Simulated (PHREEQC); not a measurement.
0.019 g of hydrous ferric oxide (600 m²/g; 0.2 weak and 0.005 strong sites per Fe, Dzombak-Morel constants, diffuse double layer) in 1 kg of water with 0.1 mol/kgw of an inert sodium salt and 0.011 mmol/kgw NaAsO2, at 25 °C; the pH is set by adding NaOH or the inert anion's acid. No oxygen is let in. CO2 from the air is kept out. Precipitation was switched off in this run.

Base run: PHREEQC, ion-association model, wateq4f.dat. Each further column changes one thing. The table gives As sorbed (%).

```json
[
 {"pH": "4", "base": "51.7", "background salt from 0.1 to 0.01 mol/kgw": "75.7", "oxide from 0.019 to 0.095 g/kgw": "87.1"},
 {"pH": "4.67", "base": "70.6", "background salt from 0.1 to 0.01 mol/kgw": "82.2", "oxide from 0.019 to 0.095 g/kgw": "94.1"},
 {"pH": "6", "base": "84.2", "background salt from 0.1 to 0.01 mol/kgw": "86.2", "oxide from 0.019 to 0.095 g/kgw": "[?]"},
 {"pH": "6.67", "base": "86.0", "background salt from 0.1 to 0.01 mol/kgw": "86.6", "oxide from 0.019 to 0.095 g/kgw": "97.5"},
 {"pH": "7.33", "base": "86.6", "background salt from 0.1 to 0.01 mol/kgw": "86.6", "oxide from 0.019 to 0.095 g/kgw": "97.5"},
 {"pH": "8.67", "base": "82.5", "background salt from 0.1 to 0.01 mol/kgw": "82.9", "oxide from 0.019 to 0.095 g/kgw": "96.6"},
 {"pH": "9.33", "base": "69.4", "background salt from 0.1 to 0.01 mol/kgw": "[?]", "oxide from 0.019 to 0.095 g/kgw": "93.0"},
 {"pH": "10", "base": "39.5", "background salt from 0.1 to 0.01 mol/kgw": "45.0", "oxide from 0.019 to 0.095 g/kgw": "77.9"},
 {"pH": "11.33", "base": "2.0", "background salt from 0.1 to 0.01 mol/kgw": "[?]", "oxide from 0.019 to 0.095 g/kgw": "9.4"},
 {"pH": "12", "base": "0.2", "background salt from 0.1 to 0.01 mol/kgw": "[?]", "oxide from 0.019 to 0.095 g/kgw": "1.0"}
]
```

Problem. What belongs in the gaps?

Solution. 
- 6, oxide from 0.019 to 0.095 g/kgw: 97.1
- 9.33, background salt from 0.1 to 0.01 mol/kgw: 71.8
- 11.33, background salt from 0.1 to 0.01 mol/kgw: 3.7
- 12, background salt from 0.1 to 0.01 mol/kgw: 0.5
